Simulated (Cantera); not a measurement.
A perfectly stirred reactor is fed with C₂H₆ : O₂ : N₂ = 1 : 3.18 : 12 (molar parts), equivalence ratio 1.1, at 1.01 bar; it is adiabatic with a 675 K inlet, and is followed from long to short residence time, starting on the burning branch (τ in s: 0.12, 0.048, 0.018, 0.0069, 0.0026, 0.001, 0.00038, 0.00015, 5.5e-05, 2.1e-05).

Computed with Cantera and GRI-Mech 3.0 (53 species, 325 reactions).

### Question
What does this change do: C2H6 1 to 0.67 parts?

### Answer
```
quantity                                                                      before                               after
------------------------------------------------  ----------------------------------  ----------------------------------
blow-out, bracketed by the residence times tried  burning at 55.0 µs, out at 21.0 µs  burning at 55.0 µs, out at 21.0 µs
x(C₂H₆) at τ = 0.120 s                                                       8.28e-8                             1.73e-7
x(O₂) at τ = 0.120 s                                                         0.00381                              0.0508
x(CO₂) at τ = 0.120 s                                                         0.0793                              0.0800
x(C₂H₄) at τ = 0.120 s                                                       1.34e-7                             4.52e-7
x(CH₂CO) at τ = 0.120 s                                                      3.11e-8                             1.49e-7
x(C₂H₆) at τ = 1.00 ms                                                       8.63e-6                             1.14e-5
x(O₂) at τ = 1.00 ms                                                          0.0119                              0.0561
x(CO₂) at τ = 1.00 ms                                                         0.0678                              0.0681
x(C₂H₄) at τ = 1.00 ms                                                       7.29e-6                             1.15e-5
x(CH₂CO) at τ = 1.00 ms                                                      3.84e-6                             1.05e-5
```

### Question
What does this change do: C2H6 1 to 1.5 parts?

### Answer
```
quantity                                                                      before                                after
------------------------------------------------  ----------------------------------  -----------------------------------
blow-out, bracketed by the residence times tried  burning at 55.0 µs, out at 21.0 µs  burning at 0.150 ms, out at 55.0 µs
x(C₂H₆) at τ = 0.120 s                                                       8.28e-8                              5.76e-7
x(O₂) at τ = 0.120 s                                                         0.00381                              4.70e-5
x(CO₂) at τ = 0.120 s                                                         0.0793                               0.0350
x(C₂H₄) at τ = 0.120 s                                                       1.34e-7                              1.10e-6
x(CH₂CO) at τ = 0.120 s                                                      3.11e-8                              6.11e-7
x(C₂H₆) at τ = 1.00 ms                                                       8.63e-6                              5.17e-5
x(O₂) at τ = 1.00 ms                                                          0.0119                              0.00230
x(CO₂) at τ = 1.00 ms                                                         0.0678                               0.0347
x(C₂H₄) at τ = 1.00 ms                                                       7.29e-6                              9.86e-5
x(CH₂CO) at τ = 1.00 ms                                                      3.84e-6                              2.69e-5
```
